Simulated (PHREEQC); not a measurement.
Consider water at 25 °C with 150 mmol/kgw H2SO4 and 88 mmol/kgw SrCl2. Closed to the air; pH follows from the charge balance.

Computed with PHREEQC (ion-association model, phreeqc.dat).

Precipitation was switched off in this run.

Q: What pH, density does the model give?

A: pH 0.83; density 1.018 g/cm³.

Q: In which forms is S present?

A: HSO4- 71 %, SO4-2 17 %, SrSO4 12 % of the S.

Examples of supersaturated solids here: Celestite. Others may be too. Species that the database lacks are ignored.
